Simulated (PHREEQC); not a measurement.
Make-up at 20 °C: 0.15 mol/kgw CuCl2, 0.22 mol/kgw HCl and 0.14 mol/kgw FeCl3. Closed to the air; pH follows from the charge balance.

All values are PHREEQC results (ion-association model, phreeqc.dat), not measurements.

Task: Give the saturation index SI = log(IAP/K) of Goethite (FeOOH), Fe(OH)3(a) (Fe(OH)3), before anything precipitates. Which could form?

Result: Goethite +0.21; Fe(OH)3(a) -5.50. Supersaturated: Goethite. (pH 0.79.)

Ionic strength above about 0.7 mol/kgw puts this run outside the model's range.
